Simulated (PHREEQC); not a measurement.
PHREEQC input (ion-association model, wateq4f.dat):

```
SOLUTION 1
  temp 25
  units mol/kgw
  pH 7 charge
  Cl 0.0957
  Ni 0.046
  Na 0.0037
  S(6) 0.12
  Mn(2) 0.12
END
```

Output (species under 1e-12 mol/kgw left out):

```
Initial solution 1.

-----------------------------Solution composition------------------------------

	Elements           Molality       Moles

	Cl                9.570e-02   9.570e-02
	Mn(2)             1.200e-01   1.200e-01
	Na                3.700e-03   3.700e-03
	Ni                4.600e-02   4.600e-02
	S(6)              1.200e-01   1.200e-01

----------------------------Description of solution----------------------------

                                       pH  =   6.091      Charge balance
                                       pe  =   4.000
                        Activity of water  =   0.995
                 Ionic strength (mol/kgw)  =   3.585e-01
                       Mass of water (kg)  =   1.000e+00
                 Total alkalinity (eq/kg)  =   1.315e-14
                       Temperature (°C)  =  25.00
                  Electrical balance (eq)  =  -7.194e-10
 Percent error, 100*(Cat-|An|)/(Cat+|An|)  =  -0.00
                               Iterations  =   8
                                  Total H  = 1.110124e+02
                                  Total O  = 5.598622e+01

----------------------------Distribution of species----------------------------

                                               Log       Log       Log    mole V
   Species          Molality    Activity  Molality  Activity     Gamma  cm³/mol

   H+              1.046e-06   8.112e-07    -5.981    -6.091    -0.110      0.00
   OH-             1.861e-08   1.227e-08    -7.730    -7.911    -0.181     (0)
   H2O             5.551e+01   9.946e-01     1.744    -0.002     0.000     18.07
Cl            9.570e-02
   Cl-             8.705e-02   5.812e-02    -1.060    -1.236    -0.175     (0)
   MnCl+           6.520e-03   4.574e-03    -2.186    -2.340    -0.154     (0)
   NiCl+           1.484e-03   1.085e-03    -2.829    -2.965    -0.136     (0)
   NiCl2           2.108e-04   2.289e-04    -3.676    -3.640     0.036     (0)
   MnCl2           1.068e-04   1.160e-04    -3.971    -3.935     0.036     (0)
   MnCl3-          2.647e-06   1.857e-06    -5.577    -5.731    -0.154     (0)
Mn(2)         1.200e-01
   Mn+2            7.019e-02   1.932e-02    -1.154    -1.714    -0.560     (0)
   MnSO4           4.318e-02   4.690e-02    -1.365    -1.329     0.036     (0)
   MnCl+           6.520e-03   4.574e-03    -2.186    -2.340    -0.154     (0)
   MnCl2           1.068e-04   1.160e-04    -3.971    -3.935     0.036     (0)
   MnCl3-          2.647e-06   1.857e-06    -5.577    -5.731    -0.154     (0)
   MnOH+           8.679e-07   6.088e-07    -6.062    -6.216    -0.154     (0)
Na            3.700e-03
   Na+             3.461e-03   2.484e-03    -2.461    -2.605    -0.144     (0)
   NaSO4-          2.390e-04   1.700e-04    -3.622    -3.770    -0.148     (0)
Ni            4.600e-02
   Ni+2            2.604e-02   7.430e-03    -1.584    -2.129    -0.545     (0)
   NiSO4           1.821e-02   1.978e-02    -1.740    -1.704     0.036     (0)
   NiCl+           1.484e-03   1.085e-03    -2.829    -2.965    -0.136     (0)
   NiCl2           2.108e-04   2.289e-04    -3.676    -3.640     0.036     (0)
   Ni(SO4)2-2      5.082e-05   1.450e-05    -4.294    -4.839    -0.545     (0)
   NiOH+           1.721e-06   1.258e-06    -5.764    -5.900    -0.136     (0)
   Ni(OH)2         1.029e-09   1.117e-09    -8.988    -8.952     0.036     (0)
S(6)          1.200e-01
   SO4-2           5.826e-02   1.365e-02    -1.235    -1.865    -0.630     (0)
   MnSO4           4.318e-02   4.690e-02    -1.365    -1.329     0.036     (0)
   NiSO4           1.821e-02   1.978e-02    -1.740    -1.704     0.036     (0)
   NaSO4-          2.390e-04   1.700e-04    -3.622    -3.770    -0.148     (0)
   Ni(SO4)2-2      5.082e-05   1.450e-05    -4.294    -4.839    -0.545     (0)
   HSO4-           1.564e-06   1.077e-06    -5.806    -5.968    -0.162     (0)

------------------------------Saturation indices-------------------------------

  Phase               SI** log IAP   log K(298 K,   1 atm)

  Birnessite      -12.96     30.64   43.60  MnO2
  Bunsenite        -2.40     10.05   12.45  NiO
  H2(g)           -20.18    -23.33   -3.15  H2
  H2O(g)           -1.51     -0.00    1.51  H2O
  Halite           -5.42     -3.84    1.58  NaCl
  Hausmannite      -9.45     51.58   61.03  Mn3O4
  Manganite        -4.79     20.55   25.34  MnOOH
  Mirabilite       -5.98     -7.10   -1.11  Na2SO4:10H2O
  MnCl2:4H2O       -6.90     -4.19    2.71  MnCl2:4H2O
  MnSO4            -6.25     -3.58    2.67  MnSO4
  Morenosite       -1.65     -4.01   -2.36  NiSO4:7H2O
  Ni(OH)2          -0.75     10.05   10.80  Ni(OH)2
  Ni4(OH)6SO4      -5.85     26.15   32.00  Ni4(OH)6SO4
  Nsutite         -11.92     30.64   42.56  MnO2
  O2(g)           -42.83    -45.72   -2.89  O2
  Pyrochroite      -4.74     10.46   15.20  Mn(OH)2
  Pyrolusite      -10.74     30.64   41.38  MnO2
  Retgersite       -1.97     -4.01   -2.04  NiSO4:6H2O
  Thenardite       -6.90     -7.07   -0.18  Na2SO4

**For a gas, SI = log10(fugacity). Fugacity = pressure * phi / 1 atm.
  For ideal gases, phi = 1.
```

No solid was allowed to form. Rows of some solids may be left out of the saturation table. The pe isn't typed and stays at its default of 4, so the indices of metals, sulfur and redox gases mean little.
